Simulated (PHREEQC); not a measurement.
Part of a PHREEQC output (ion-association model, wateq4f.dat) (species under 1e-09 mol/kgw left out):

```
Initial solution 1.

-----------------------------Solution composition------------------------------

	Elements           Molality       Moles

	Cl                2.800e-06   2.800e-06
	Mg                1.300e-05   1.300e-05
	N(5)              1.440e-03   1.440e-03
	Na                2.800e-06   2.800e-06
	Pb                7.200e-04   7.200e-04
	S(6)              4.130e-04   4.130e-04

----------------------------Description of solution----------------------------

                                       pH  =   3.133      Charge balance
                                       pe  =   4.000
                        Activity of water  =   1.000
                 Ionic strength (mol/kgw)  =   3.065e-03
                       Mass of water (kg)  =   1.000e+00
                 Total alkalinity (eq/kg)  =  -8.000e-04
                       Temperature (°C)  =  30.00
                  Electrical balance (eq)  =   3.293e-13
 Percent error, 100*(Cat-|An|)/(Cat+|An|)  =   0.00
                               Iterations  =   6
                                  Total H  = 1.110132e+02
                                  Total O  = 5.551219e+01

----------------------------Distribution of species----------------------------

                                               Log       Log       Log    mole V
   Species          Molality    Activity  Molality  Activity     Gamma  cm³/mol

   H+              7.786e-04   7.360e-04    -3.109    -3.133    -0.024      0.00
   H2O             5.551e+01   9.999e-01     1.744    -0.000     0.000     18.09
Cl            2.800e-06
   Cl-             2.738e-06   2.575e-06    -5.562    -5.589    -0.027     (0)
   PbCl+           6.157e-08   5.792e-08    -7.211    -7.237    -0.027     (0)
Mg            1.300e-05
   Mg+2            1.235e-05   9.742e-06    -4.908    -5.011    -0.103     (0)
   MgSO4           6.516e-07   6.521e-07    -6.186    -6.186     0.000     (0)
N(5)          1.440e-03
   NO3-            1.429e-03   1.343e-03    -2.845    -2.872    -0.027     (0)
   PbNO3+          1.056e-05   9.937e-06    -4.976    -5.003    -0.027     (0)
Na            2.800e-06
   Na+             2.796e-06   2.632e-06    -5.553    -5.580    -0.026     (0)
   NaSO4-          3.634e-09   3.423e-09    -8.440    -8.466    -0.026     (0)
Pb            7.200e-04
   Pb+2            6.385e-04   5.002e-04    -3.195    -3.301    -0.106     (0)
   PbSO4           7.071e-05   7.076e-05    -4.151    -4.150     0.000     (0)
   PbNO3+          1.056e-05   9.937e-06    -4.976    -5.003    -0.027     (0)
   Pb(SO4)2-2      1.193e-07   9.341e-08    -6.924    -7.030    -0.106     (0)
   PbCl+           6.157e-08   5.792e-08    -7.211    -7.237    -0.027     (0)
   PbOH+           1.408e-08   1.325e-08    -7.851    -7.878    -0.027     (0)
S(6)          4.130e-04
   SO4-2           3.200e-04   2.516e-04    -3.495    -3.599    -0.105     (0)
   PbSO4           7.071e-05   7.076e-05    -4.151    -4.150     0.000     (0)
   HSO4-           2.138e-05   2.012e-05    -4.670    -4.696    -0.026     (0)
   MgSO4           6.516e-07   6.521e-07    -6.186    -6.186     0.000     (0)
   Pb(SO4)2-2      1.193e-07   9.341e-08    -6.924    -7.030    -0.106     (0)
   NaSO4-          3.634e-09   3.423e-09    -8.440    -8.466    -0.026     (0)

------------------------------Saturation indices-------------------------------

  Phase               SI** log IAP   log K(303 K,   1 atm)

  Anglesite         0.86     -6.90   -7.76  PbSO4
  Brucite         -15.26      1.25   16.51  Mg(OH)2
  Cotunnite        -9.78    -14.48   -4.70  PbCl2
  Epsomite         -6.50     -8.61   -2.11  MgSO4:7H2O
  H2(g)           -14.27    -17.44   -3.17  H2
  H2O(g)           -1.38     -0.00    1.38  H2O
  Halite          -12.76    -11.17    1.59  NaCl
  Larnakite        -3.58     -3.93   -0.36  PbO:PbSO4
  Litharge         -9.56      2.97   12.52  PbO
  Massicot         -9.74      2.97   12.71  PbO
  Minium          -49.29     23.16   72.45  Pb3O4
  Mirabilite      -13.87    -14.76   -0.88  Na2SO4:10H2O
  O2(g)           -52.99    -55.92   -2.93  O2
  Pb(OH)2          -5.02      2.97    7.98  Pb(OH)2
  Pb2O(OH)2       -20.27      5.93   26.20  PbO:Pb(OH)2
  Pb2O3           -40.84     20.20   61.04  Pb2O3
  Pb3O2SO4        -11.12     -0.97   10.15  PbSO4:2PbO
  Pb4(OH)6SO4     -19.10      2.00   21.10  Pb4(OH)6SO4
  Pb4O3SO4        -19.68      2.00   21.68  PbSO4:3PbO
  PbMetal         -15.58    -11.30    4.27  Pb
  PbO:0.3H2O      -10.01      2.97   12.98  PbO:0.33H2O
  Plattnerite     -31.21     17.23   48.44  PbO2
  Thenardite      -14.57    -14.76   -0.19  Na2SO4

**For a gas, SI = log10(fugacity). Fugacity = pressure * phi / 1 atm.
  For ideal gases, phi = 1.
```

Q: What share of the Pb does its main species hold, and what mean charge does dissolved Pb carry?

A: Pb+2 holds 89 % of the Pb; over all its species the charge per Pb is 1.79.

Precipitation was switched off in this run. The solution is supersaturated, for example in Anglesite, so a real one may precipitate; this is no full list. Rows of some solids may be left out of the saturation table. The pe isn't typed and stays at its default of 4, so the indices of metals, sulfur and redox gases mean little.
